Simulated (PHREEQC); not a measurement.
## Acid mine or pickling water: an equilibrium model

Synthetic water in mmol/kgw, 25 °C, pH 3.39, pe 12.2: Na 92.1; K 0.097; Ca 0.912; Mg 4.61; Cl 12.3; S(6) 46.2; Si 0.064; Cu(2) 0.0842; Li 2.03; Sr 0.635.

Cl is adjusted to close the charge balance.
Valence states are taken as typed.

The numbers come from PHREEQC with the ion-association model, phreeqc.dat.

Question: Give the saturation index SI = log(IAP/K) of Halite (NaCl), Celestite (SrSO4), Gypsum (CaSO4:2H2O), Quartz (SiO2), before anything precipitates. Which could form?

Answer: Halite -4.69; Celestite +0.85; Gypsum -1.06; Quartz -0.20. Supersaturated: Celestite. (pH 3.39.)

A positive SI says that a solid can form, not how fast.
